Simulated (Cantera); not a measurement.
Feed: 1 mol CH₃OH, 1.8 mol O₂, 20 mol N₂, at 2550 K and 10.0 mbar.

These are equilibrium values from Cantera (NASA tables, ideal gas, pure condensed phases), not measurements of a reactor. Candidate condensed phases: C, C₆H₆, C₇H₈, C₈H₁₈, H₂O; 136 gas species. The numbers say what is thermodynamically allowed, not how fast it happens.

Base state: N₂ 0.792, H 0.0404, H₂O 0.0337, CO 0.0302, O 0.0280, O₂ 0.0230, OH 0.0178, H₂ 0.0168 (mole fractions); condensed: gas only.

Q: What changes in the equilibrium state with this change: CH₃OH replaced by C₂H₂?

A: 
```json
[
 {"species": "N₂", "before": "0.792", "after": "0.828"},
 {"species": "CO", "before": "0.0302", "after": "0.0706"},
 {"species": "H", "before": "0.0404", "after": "0.0316"},
 {"species": "H₂O", "before": "0.0337", "after": "0.0115"},
 {"species": "O₂", "before": "0.0230", "after": "0.00715"},
 {"species": "OH", "before": "0.0178", "after": "0.00778"},
 {"species": "O", "before": "0.0280", "after": "0.0156"},
 {"species": "H₂", "before": "0.0168", "after": "0.0103"},
 {"species": "CO₂", "before": "0.00959", "after": "0.0125"},
 {"species": "NO", "before": "0.00831", "after": "0.00474"}
]
```

Q: What changes in the equilibrium state with this change: pressure from 10.0 mbar to 0.140 bar?

A: 
| species | before | after |
|---|---|---|
| N₂ | 0.792 | 0.831 |
| H₂O | 0.0337 | 0.0640 |
| CO₂ | 0.00959 | 0.0217 |
| H | 0.0404 | 0.00807 |
| O | 0.0280 | 0.00679 |
| H₂ | 0.0168 | 0.00937 |
| CO | 0.0302 | 0.0201 |
| OH | 0.0178 | 0.0121 |
| O₂ | 0.0230 | 0.0190 |
| NO | 0.00831 | 0.00774 |
